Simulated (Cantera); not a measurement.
A Cantera script and what it prints.

```python
import numpy as np
import cantera as ct

gas_names = """
    Electron C C+ C- CCL CCLF3 CCL2 CCL2F2 CCL3 CCL3F CCL4 CF CF+ CF2 CF2+ CF3 CF3+ CF4 CH CH+ CHCL
    CHCLF2 CHCL2F CHCL3 CHF3 CH2 CH2CLF CH2CL2 CH2F2 CH3 CH3CL CH3F CH4 C2 C2+ C2- C2CL2 C2CL4 C2CL6
    C2F2 C2F4 C2H C2HCL C2HF C2H2,acetylene C2H2,vinylidene C2H3,vinyl C2H4 C2H5 C2H6 C3 C3H3,propargyl
    C3H4,allene C3H4,propyne C3H4,cyclo- C3H5,allyl C3H6,propylene C3H6,cyclo- C3H7,n-propyl
    C3H7,i-propyl C3H8 C4 C4H2 C4H4,1,3-cyclo- C4H6,butadiene C4H6,2-butyne C4H6,cyclo- C4H8,1-butene
    C4H8,cis2-buten C4H8,tr2-butene C4H8,isobutene C4H8,cyclo- C4H9,n-butyl C4H9,i-butyl C4H9,s-butyl
    C4H9,t-butyl C4H10,isobutane C4H10,n-butane C5 C5H6,1,3cyclo- C5H8,cyclo- C5H10,1-pentene
    C5H10,cyclo- C5H11,pentyl C5H11,t-pentyl C5H12,n-pentane C5H12,i-pentane CH3C(CH3)2CH3 C6H2
    C6H5,phenyl C6H6 C6H10,cyclo- C6H12,1-hexene C6H12,cyclo- C6H13,n-hexyl C7H7,benzyl C7H8
    C7H14,1-heptene C7H15,n-heptyl C7H16,n-heptane C8H8,styrene C8H10,ethylbenz C8H16,1-octene
    C8H17,n-octyl C8H18,isooctane C8H18,n-octane C9H19,n-nonyl C10H8,naphthale C10H21,n-decyl
    C12H9,o-bipheny C12H10,bipheny CL CL+ CL- CLF CLF3 CL2 F F+ F- F2 H H+ H- HCL HF H2 H2+ H2- H2F2
    H3F3 H4F4 H5F5 H6F6 H7F7
""".split()
cond_names = """
    C(gr) C6H6(L) C7H8(L) C8H18(L),n-octa
""".split()


def load(file, names, dense=False):
    # The tables refer to 1 bar. Condensed volumes are neglected.
    table = {s.name: s for s in ct.Species.list_from_file(file)}
    out = []
    for n in names:
        d = dict(table[n].input_data)
        d["thermo"] = dict(d["thermo"], **{"reference-pressure": 1e5})
        if dense:
            d["equation-of-state"] = {"model": "constant-volume", "density": "1e6 g/cm^3"}
        out.append(ct.Species.from_dict(d))
    return out


gas = ct.Solution(thermo="ideal-gas", species=load("nasa_gas.yaml", gas_names))
cond = {s.name: ct.Solution(thermo="fixed-stoichiometry", species=[s], name=s.name)
        for s in load("nasa_condensed.yaml", cond_names, dense=True)}
atoms = {
    'c-C4F8': {'C': 4, 'F': 8},
    'H2': {'H': 2},
    'HCl': {'H': 1, 'CL': 1},
}
top_T = {'C(gr)': 4500}  # K; cautious upper limits of use, not melting points


def equilibrate(T, P, feed):
    n = {}
    for name, mol in feed.items():
        for a, k in atoms[name].items():
            n[a] = n.get(a, 0.0) + k * mol
    gas.TPX = T, P, n
    mass = sum(n.values()) * gas.mean_molecular_weight
    gas.equilibrate("TP")
    valid = [c for c in cond.values() if c.min_temp <= T <= top_T.get(c.name, c.max_temp)]
    mix = ct.Mixture([(gas, mass / gas.mean_molecular_weight)] + [(c, 0.0) for c in valid])
    mix.T, mix.P = T, P
    mix.equilibrate("TP", solver="vcs", rtol=1e-11, max_steps=5000)
    return mix


results = []
feed = {'c-C4F8': 1, 'H2': 2.7, 'HCl': 0.095}  # mol
P = 10000  # Pa
for T in [3000, 3500, 4000, 4500, 5000]:
    mix = equilibrate(T, P, feed)
    results.append((T, P, feed, dict(zip(mix.species_names, mix.species_moles))))
    x = sorted(zip(gas.X, gas.species_names), reverse=True)
    print(f"T = {T:g} K  P = {P:g} Pa  gas = {mix.phase_moles(0):.4g} mol")
    print("   x: " + "  ".join(f"{s} {v:.3e}" for v, s in x if v > 0.001))
    print("   condensed (mol): " + ("  ".join(f"{mix.phase(i).name} {mix.phase_moles(i):.4g}"
          for i in range(1, mix.n_phases) if mix.phase_moles(i) > 1e-12) or "none"))
```

Output:

```
T = 3000 K  P = 10000 Pa  gas = 7.908 mol
   x: HF 6.897e-01  F 2.306e-01  CF2 3.214e-02  CF 2.667e-02  CL 1.169e-02  H 4.617e-03  C3 3.120e-03
   condensed (mol): C(gr) 3.447
T = 3500 K  P = 10000 Pa  gas = 10.2 mol
   x: HF 4.539e-01  F 2.724e-01  C3 8.885e-02  H 7.830e-02  CF 5.095e-02  C 1.997e-02  C2 1.480e-02  CL 9.007e-03  CF2 3.607e-03  C5 2.689e-03  C2H 2.393e-03  H2 1.758e-03
   condensed (mol): none
T = 4000 K  P = 10000 Pa  gas = 13.61 mol
   x: F 3.976e-01  H 2.412e-01  HF 1.559e-01  C 9.938e-02  C3 3.431e-02  CF 3.341e-02  C2 2.638e-02  CL 6.875e-03  H2 2.290e-03  C2H 1.618e-03
   condensed (mol): none
T = 4500 K  P = 10000 Pa  gas = 16.59 mol
   x: F 4.420e-01  H 3.004e-01  C 1.946e-01  HF 2.898e-02  C2 1.303e-02  CF 1.112e-02  CL 5.703e-03  C3 2.895e-03
   condensed (mol): none
T = 5000 K  P = 10000 Pa  gas = 17.37 mol
   x: F 4.516e-01  H 3.097e-01  C 2.204e-01  HF 6.096e-03  CL 5.462e-03  C2 3.239e-03  CF 2.849e-03
   condensed (mol): none
```

Method: chemical equilibrium by Gibbs-energy minimisation in Cantera with the NASA 1993 tables (ideal gas, pure condensed phases). The feed counts by its element totals alone.
